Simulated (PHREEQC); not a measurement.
Model water analysis in mg/kgw, 25 °C, pH 6.9, pe 9.1:

```tsv
constituent	mg/kgw
Na	34
K	3.86
Ca	36
Mg	6.18
Cl	69.8
S(6) as SO4	34.2
Alkalinity as HCO3	74
Li	0.0034
Ba	0.366
```

Na is adjusted to close the charge balance.
Valence states are taken as typed.

Model: ion-association model, phreeqc.dat, run in PHREEQC.

Precipitation was switched off in this run.

Task: Estimate the specific conductance.

Result: specific conductance 431 µS/cm.

Task: In which forms is Ba present?

Result: Ba+2 91 %, BaSO4 7.9 %, BaHCO3+ 0.8 % of the Ba.

Saturation is exceeded, for instance for Barite; the values hold only as long as no solid forms.
